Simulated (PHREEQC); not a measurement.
## Polishing slurry liquid (model solution)

Solution (20 °C): 0.032 mol/kgw NH3 and 0.00088 mol/kgw H4SiO4. Closed to the air; pH follows from the charge balance.

All values are PHREEQC results (ion-association model, phreeqc.dat), not measurements.

Question: Give the saturation index SI = log(IAP/K) of Chalcedony (SiO2), Quartz (SiO2), SiO2(a) (SiO2), before anything precipitates. Which could form?

Answer: Chalcedony -0.41; Quartz +0.03; SiO2(a) -1.27. Supersaturated: Quartz. (pH 10.81.)
